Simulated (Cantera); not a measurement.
A Cantera script and its output.

```python
import numpy as np
import cantera as ct

gas = ct.Solution("gri30.yaml")


def delay(T, t_max=10):
    gas.TPX = T, 220000, {'C2H4': 1, 'O2': 5.88, 'N2': 25.3}
    reactor = ct.IdealGasReactor(gas, clone=False)
    net = ct.ReactorNet([reactor])
    net.rtol, net.atol = 1e-8, 1e-16
    while net.time < t_max:
        t_old, T_old = net.time, reactor.T
        net.step()
        if reactor.T > T + 400:  # ignition: a rise of 400 K
            return t_old + (T + 400 - T_old) / (reactor.T - T_old) * (net.time - t_old)
    return np.nan


taus = []
for T in [1198, 1298, 1398, 1498, 1598, 1698, 1798, 1898]:
    taus.append(delay(T))
    print(f"T0 = {T:6g} K   tau = {taus[-1]:.4e} s")
```

It prints:

```
T0 =   1198 K   tau = 4.6258e-04 s
T0 =   1298 K   tau = 7.9779e-05 s
T0 =   1398 K   tau = 3.6024e-05 s
T0 =   1498 K   tau = 2.1286e-05 s
T0 =   1598 K   tau = 1.4187e-05 s
T0 =   1698 K   tau = 1.0131e-05 s
T0 =   1798 K   tau = 7.5638e-06 s
T0 =   1898 K   tau = 5.8215e-06 s
```

Cantera simulation using GRI-Mech 3.0 (53 species, 325 reactions); the numbers are that mechanism's predictions, not measurements. GRI-Mech 3.0 was tuned for natural gas; its chemistry of ethylene as a main component is partial and can be far from experiment.
